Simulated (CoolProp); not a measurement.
R1234ze(Z) at 298.15 K and 0.0238 MPa is compressed adiabatically to 0.177 MPa with isentropic efficiency 0.6. Each further row changes one setting.

Model: reference Helmholtz-energy equation of state, Akasaka 2019, in CoolProp.

```
case             work (kJ/kg)  final temperature (K)  final density (kg/m³)
---------------  ------------  ---------------------  ---------------------
as stated                77.9                  386.3                   6.46
efficiency 1             46.7                  354.6                   7.11
efficiency 0.65          71.9                  380.4                   6.57
```
